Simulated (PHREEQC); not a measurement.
PHREEQC input (ion-association model, wateq4f.dat):

```
SOLUTION 1
  temp 25
  units mol/kgw
  pH 7 charge
  Cl 0.207
  Fe(3) 0.069
  S(6) 3.9e-05
  Na 3.9e-05
END
```

Output (species under 1e-12 mol/kgw left out):

```
Initial solution 1.

-----------------------------Solution composition------------------------------

	Elements           Molality       Moles

	Cl                2.070e-01   2.070e-01
	Fe(3)             6.900e-02   6.900e-02
	Na                3.900e-05   3.900e-05
	S(6)              3.900e-05   3.900e-05

----------------------------Description of solution----------------------------

                                       pH  =   1.905      Charge balance
                                       pe  =   4.000
                        Activity of water  =   0.996
                 Ionic strength (mol/kgw)  =   2.929e-01
                       Mass of water (kg)  =   1.000e+00
                 Total alkalinity (eq/kg)  =  -1.380e-01
                       Temperature (°C)  =  25.00
                  Electrical balance (eq)  =  -2.058e-10
 Percent error, 100*(Cat-|An|)/(Cat+|An|)  =  -0.00
                               Iterations  =  13
                                  Total H  = 1.110442e+02
                                  Total O  = 5.552221e+01

----------------------------Distribution of species----------------------------

                                               Log       Log       Log    mole V
   Species          Molality    Activity  Molality  Activity     Gamma  cm³/mol

   H+              1.588e-02   1.243e-02    -1.799    -1.905    -0.106      0.00
   OH-             1.186e-12   8.017e-13   -11.926   -12.096    -0.170     (0)
   H2O             5.551e+01   9.958e-01     1.744    -0.002     0.000     18.07
Cl            2.070e-01
   Cl-             1.676e-01   1.144e-01    -0.776    -0.941    -0.166     (0)
   FeCl+2          2.880e-02   7.498e-03    -1.541    -2.125    -0.585     (0)
   FeCl2+          5.222e-03   3.833e-03    -2.282    -2.416    -0.134     (0)
   FeCl3           4.100e-05   4.386e-05    -4.387    -4.358     0.029     (0)
Fe(3)         6.900e-02
   FeCl+2          2.880e-02   7.498e-03    -1.541    -2.125    -0.585     (0)
   Fe+3            1.958e-02   2.169e-03    -1.708    -2.664    -0.955     (0)
   FeCl2+          5.222e-03   3.833e-03    -2.282    -2.416    -0.134     (0)
   Fe2(OH)2+4      4.767e-03   3.387e-05    -2.322    -4.470    -2.149     (0)
   FeOH+2          4.309e-03   1.122e-03    -2.366    -2.950    -0.585     (0)
   Fe3(OH)4+5      4.789e-04   2.105e-07    -3.320    -6.677    -3.357     (0)
   Fe(OH)2+        4.114e-05   2.975e-05    -4.386    -4.527    -0.141     (0)
   FeCl3           4.100e-05   4.386e-05    -4.387    -4.358     0.029     (0)
   FeSO4+          3.115e-05   2.225e-05    -4.507    -4.653    -0.146     (0)
   FeHSO4+2        2.551e-06   7.407e-07    -5.593    -6.130    -0.537     (0)
   Fe(SO4)2-       6.202e-10   4.552e-10    -9.207    -9.342    -0.134     (0)
   Fe(OH)3         2.869e-10   3.069e-10    -9.542    -9.513     0.029     (0)
Na            3.900e-05
   Na+             3.900e-05   2.830e-05    -4.409    -4.548    -0.139     (0)
   NaSO4-          1.834e-10   1.326e-10    -9.736    -9.877    -0.141     (0)
S(6)          3.900e-05
   FeSO4+          3.115e-05   2.225e-05    -4.507    -4.653    -0.146     (0)
   SO4-2           3.691e-06   9.353e-07    -5.433    -6.029    -0.596     (0)
   FeHSO4+2        2.551e-06   7.407e-07    -5.593    -6.130    -0.537     (0)
   HSO4-           1.609e-06   1.131e-06    -5.793    -5.947    -0.153     (0)
   Fe(SO4)2-       6.202e-10   4.552e-10    -9.207    -9.342    -0.134     (0)
   NaSO4-          1.834e-10   1.326e-10    -9.736    -9.877    -0.141     (0)

------------------------------Saturation indices-------------------------------

  Phase               SI** log IAP   log K(298 K,   1 atm)

  Fe(OH)2.7Cl.3     5.23      2.19   -3.04  Fe(OH)2.7Cl0.3
  Fe(OH)3(a)       -1.84      3.05    4.89  Fe(OH)3
  Goethite          4.05      3.05   -1.00  FeOOH
  H2(g)           -11.81    -14.96   -3.15  H2
  H2O(g)           -1.51     -0.00    1.51  H2O
  Halite           -7.07     -5.49    1.58  NaCl
  Hematite         10.11      6.10   -4.01  Fe2O3
  Jarosite-Na      -7.90    -13.18   -5.28  NaFe3(SO4)2(OH)6
  JarositeH        -5.14    -10.53   -5.39  (H3O)Fe3(SO4)2(OH)6
  Maghemite        -0.29      6.10    6.39  Fe2O3
  Mirabilite      -14.03    -15.14   -1.11  Na2SO4:10H2O
  O2(g)           -59.57    -62.46   -2.89  O2
  Thenardite      -14.95    -15.13   -0.18  Na2SO4

**For a gas, SI = log10(fugacity). Fugacity = pressure * phi / 1 atm.
  For ideal gases, phi = 1.
```

Precipitation was switched off in this run. Examples of supersaturated solids here: Hematite (slow to form), Goethite (slow to form). Others may be too. Rows of some solids may be left out of the saturation table. The pe isn't typed and stays at its default of 4, so the indices of metals, sulfur and redox gases mean little.
